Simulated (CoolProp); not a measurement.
The fluid at 293.15 K and 0.0157 MPa is compressed adiabatically to 0.0924 MPa with isentropic efficiency 0.75. The same conditions are run with several fluids, on thermodynamics alone (safety and materials aside).

Computed with CoolProp (reference Helmholtz-energy equation of state of each fluid (acetone: Lemmon 2006; R143a: Lemmon and Jacobsen 2000; isobutene: Lemmon 2005; R152A: Outcalt 1996; nitrogen: Span 2000)).

```json
[
 {"fluid": "acetone", "work (kJ/kg)": "107", "final temperature (K)": "372.5", "final density (kg/m³)": "1.78"},
 {"fluid": "R143a", "work (kJ/kg)": "74.9", "final temperature (K)": "369.1", "final density (kg/m³)": "2.55"},
 {"fluid": "isobutene", "work (kJ/kg)": "111", "final temperature (K)": "359.3", "final density (kg/m³)": "1.76"},
 {"fluid": "R152A", "work (kJ/kg)": "96.5", "final temperature (K)": "380.8", "final density (kg/m³)": "1.94"},
 {"fluid": "nitrogen", "work (kJ/kg)": "268", "final temperature (K)": "548.4", "final density (kg/m³)": "0.567"}
]
```
